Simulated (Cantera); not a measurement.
A perfectly stirred reactor is fed with C2H6 : O2 : N2 = 1 : 2.19 : 9.62 (molar parts), equivalence ratio 1.6, at 100000 Pa; it is adiabatic with a 350 K inlet, and is followed from long to short residence time, starting on the burning branch (τ in s: 0.19, 0.08, 0.034, 0.015, 0.0062, 0.0026, 0.0011, 0.00048, 0.0002, 8.7e-05, 3.7e-05).

Detailed kinetics in Cantera: GRI-Mech 3.0 (53 species, 325 reactions).

| quantity | before | after |
|---|---|---|
| blow-out, bracketed by the residence times tried | burning at 1.10 ms, out at 0.480 ms | burning at 0.200 ms, out at 87.0 µs |
| x(C2H6) at τ = 0.190 s | 6.17e-6 | 2.03e-7 |
| x(O2) at τ = 0.190 s | 0.000313 | 0.00767 |
| x(CH2O) at τ = 0.190 s | 4.21e-6 | 3.71e-7 |
| x(NO) at τ = 0.190 s | 1.52e-5 | 0.000663 |
| x(H2O2) at τ = 0.190 s | 2.41e-9 | 4.36e-8 |
| x(C2H6) at τ = 2.60 ms | 0.000207 | 8.65e-6 |
| x(O2) at τ = 2.60 ms | 0.00560 | 0.0160 |
| x(CH2O) at τ = 2.60 ms | 5.59e-5 | 6.59e-6 |
| x(NO) at τ = 2.60 ms | 9.30e-6 | 0.000133 |
| x(H2O2) at τ = 2.60 ms | 8.66e-8 | 1.66e-7 |

Question: Name the change that produced these shifts.
(A) C2H6 1 to 0.61 parts
(B) pressure from 100000 Pa to 1000000 Pa
(C) N2 9.62 to 14 parts
(D) inlet temperature 350 to 448 K

Answer: A, C2H6 1 to 0.61 parts
